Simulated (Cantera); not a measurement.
# Adiabatic ignition

An adiabatic, constant-volume homogeneous reactor starts with 6.00 % C₂H₄, 9.47 % O₂, 84.5 % N₂, at 1725 K and 0.430 bar.

Cantera simulation using GRI-Mech 3.0 (53 species, 325 reactions); the numbers are that mechanism's predictions, not measurements. GRI-Mech 3.0 was tuned for natural gas; its chemistry of ethylene as a main component is partial and can be far from experiment.

```
t (s)     T (K)  P (bar)   x C₂H₄      x O₂     x CH₄     x HO₂     x OH
--------  -----  -------  -------  --------  --------  --------  -------
1.00e-5    1724    0.430   0.0598    0.0947   4.53e-8   1.99e-6  4.62e-7
2.03e-5    1724    0.430   0.0595    0.0945   1.43e-6   4.34e-5  9.44e-6
4.12e-5    1876    0.481   0.0284    0.0686  0.000537  0.000548  0.00131
8.38e-5    2727    0.742  4.88e-8  0.000137   1.43e-5   5.76e-8  0.00243
0.000170   2730    0.743   <1e-12   9.06e-5   3.50e-9   4.45e-8  0.00228
0.000346   2722    0.742   <1e-12  0.000104  6.42e-12   4.90e-8  0.00242
0.000702   2708    0.738   <1e-12  0.000130    <1e-12   5.71e-8  0.00267
0.00143    2692    0.735   <1e-12  0.000160    <1e-12   6.53e-8  0.00293
0.00289    2683    0.733   <1e-12  0.000178    <1e-12   6.94e-8  0.00306
0.00588    2680    0.732   <1e-12  0.000180    <1e-12   6.97e-8  0.00308
0.0119     2680    0.732   <1e-12  0.000180    <1e-12   6.96e-8  0.00308
0.0242     2680    0.732   <1e-12  0.000180    <1e-12   6.95e-8  0.00308
0.0492     2680    0.732   <1e-12  0.000180    <1e-12   6.95e-8  0.00308
0.100      2680    0.732   <1e-12  0.000180    <1e-12   6.95e-8  0.00308
```
x: mole fraction; the columns are a selection and need not sum to one.

```yaml
time_of_steepest_temperature_rise: 52.3 µs
temperature at 0.100 s: 2680 K
equilibrium_temperature: 2680 K
x(C₂H₄) at 0.100 s: <1e-12 (gas-phase equilibrium <1e-12)
x(O₂) at 0.100 s: 0.000180 (gas-phase equilibrium 0.000180)
x(CH₄) at 0.100 s: <1e-12 (gas-phase equilibrium <1e-12)
```
